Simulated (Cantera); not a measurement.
A closed system holds: 1 mol SiH2Cl2, a varied amount of H2O, 29 mol H2, at 53.0 Pa.

These are equilibrium values from Cantera (NASA tables, ideal gas, pure condensed phases), not measurements of a reactor. Candidate condensed phases: H2O, Si, SiO2; 30 gas species. Mutual solubility and eutectic melting of coexisting phases are not modelled. The tables' values for SiCl3 are old estimates. The tables hold silica as quartz up to 1696 K and as liquid above; real silica turns to tridymite and cristobalite and melts near 1996 K. Equilibrium is a limit: real reactors are often held back by kinetics, nucleation or transport.

Stable condensed phases, one row left out:

```
T in °C \ n(H2O) in mol
         0.35 0.55 0.88  1.4  2.2  3.5  5.6    9
   1777     A    A    A    A    A    A    A    A
   1677     A    A    A    A    A    A    A    A
   1477     B    B    A    A    A    C    C    C
   1377     B    B    A    C    C    C    C    C
   1277     B    B    A    C    C    C    C    C
   1177     B    B    A    C    C    C    C    C
   1077     B    B    A    C    C    C    C    C
    977     D    D    D    D    C    C    C    C
    877     D    D    D    D    C    C    C    C
    777     D    D    D    D    C    C    C    C
    677     D    D    D    C    C    C    C    C
    577     D    D    D    C    C    C    C    C
```

A: gas only; B: Si; C: SiO2; D: Si + SiO2.

Give the row for 1577 °C.

0.35: gas only; 0.55: gas only; 0.88: gas only; 1.4: gas only; 2.2: gas only; 3.5: gas only; 5.6: gas only; 9: gas only.
